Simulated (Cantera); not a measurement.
Feed: 1 mol Si, 2.6 mol CO, 2.3 mol H₂, 1.8 mol NH₃, held at 101000 Pa.

Equilibrium computed with Cantera from the NASA thermochemical tables; the gas is ideal and each condensed phase is pure. Candidate condensed phases: C, C₆H₆, C₇H₈, C₈H₁₈, H₂O, Si, SiC, SiO₂, Si₂N₂O, Si₃N₄; 151 gas species. The numbers say what is thermodynamically allowed, not how fast it happens.

### Question
At 823 K, list the 6 most abundant gas species with their mole fractions, and the condensed phases.

### Answer
H₂ 0.483, CH₄ 0.221, N₂ 0.183, H₂O 0.0896, CO 0.0138, CO₂ 0.00925. Condensed: C(graphite) + SiO₂(α-quartz).
